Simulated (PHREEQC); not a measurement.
Dissolve 0.001 mol K3PO4, 0.00043 mol KHSO4 and 0.088 mol CsI per kg of water at 59 °C. Closed to the air; pH follows from the charge balance.

Computed with PHREEQC (ion-association model, wateq4f.dat).

This is a speciation only: nothing precipitates in the calculation.

Q: What pH does the model give?

A: pH 9.68.

Q: In which forms is S present?

A: SO4-2 99 %, KSO4- 1.4 % of the S.

H3PO4, which wateq4f.dat lacks, is added to it with the constant of phreeqc.dat. Constants without temperature data keep their 25 °C values here.
